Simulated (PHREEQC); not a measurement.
A solution holds 0.01 mol NaHCO3, 0.2 mol Na2HPO4 and 0.077 mol NaCl per kg of water, at 62 °C and 500 atm. Closed to the air; pH follows from the charge balance.

All values are PHREEQC results (ion-association model, phreeqc.dat), not measurements.

No solid was allowed to form.

Question: What pH, activity of water does the model give?

Answer: pH 8.12; activity of water 0.987.

Question: In which forms is Na present?

Answer: Na+ 98 %, NaHPO4- 1.3 %, NaCO3- 0.5 % of the Na.

Species that the database lacks are ignored. Under pressure, the constants of complexes without a molar volume in the database are unreliable. Constants without temperature data keep their 25 °C values here.
